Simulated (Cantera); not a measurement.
Source: NASA polynomial tables (part measured, part estimated), evaluated in Cantera. Values are per mole of reaction as written; species without (g) are pure solids or liquids, kept so even where they would boil at 1 bar.

Question: Between 623 and 848 K, where is each reaction favourable under standard conditions?
- N2(g) + 3 SrF2 ⇌ 2 NF3(g) + 3 Sr

Answer: 
- N2(g) + 3 SrF2 ⇌ 2 NF3(g) + 3 Sr: ΔG° is 3240 kJ at 623 K and 3192 kJ at 848 K; it stays positive (K < 1). ΔH° is 3372 kJ and ΔS° 211 J/K at 848 K.
